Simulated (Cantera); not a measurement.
# Equilibrium for metals in furnace atmospheres: Ti + NH₃ + H₂

Input: 1 mol Ti, a varied amount of NH₃, 81 mol H₂, held at 1448.15 K and 0.00480 bar.

Cantera equilibrium calculation (NASA polynomials, part measured and part estimated; ideal gas, pure solids and liquids). Candidate condensed phases: Ti, TiN; 10 gas species. Mutual solubility and eutectic melting of coexisting phases are not modelled. TiN: taken at fixed stoichiometry. Condensed phases not in the tables: Ti₂N, N, O or C dissolved in the metal. The numbers say what is thermodynamically allowed, not how fast it happens.

From 0.13 mol NH₃ to 0.99 mol NH₃ the condensed part is Ti(β) + TiN(s). From 1.1 mol NH₃ to 1.4 mol NH₃ the condensed part is TiN(s).

| n(NH₃) (mol) | x H₂ | x N₂ | x H | x Ti | n Ti(β) | n TiN(s) |
|---|---|---|---|---|---|---|
| 0.13 | 1.000 | <1e-12 | 0.000133 | 5.99e-8 | 0.870 | 0.130 |
| 0.23 | 1.000 | <1e-12 | 0.000133 | 5.99e-8 | 0.770 | 0.230 |
| 0.34 | 1.000 | <1e-12 | 0.000133 | 5.99e-8 | 0.660 | 0.340 |
| 0.45 | 1.000 | <1e-12 | 0.000133 | 5.99e-8 | 0.550 | 0.450 |
| 0.56 | 1.000 | <1e-12 | 0.000133 | 5.99e-8 | 0.440 | 0.560 |
| 0.66 | 1.000 | <1e-12 | 0.000133 | 5.99e-8 | 0.340 | 0.660 |
| 0.77 | 1.000 | <1e-12 | 0.000133 | 5.99e-8 | 0.230 | 0.770 |
| 0.88 | 1.000 | <1e-12 | 0.000133 | 5.99e-8 | 0.120 | 0.880 |
| 0.99 | 1.000 | <1e-12 | 0.000133 | 5.99e-8 | 0.01000 | 0.990 |
| 1.1 | 0.999 | 0.000605 | 0.000133 | 2.01e-12 | 0 | 1.00 |
| 1.2 | 0.999 | 0.00121 | 0.000133 | 1.42e-12 | 0 | 1.00 |
| 1.3 | 0.998 | 0.00180 | 0.000133 | 1.16e-12 | 0 | 1.00 |
| 1.4 | 0.997 | 0.00240 | 0.000133 | 1.01e-12 | 0 | 1.00 |
x: gas mole fraction; n: condensed amount in mol.
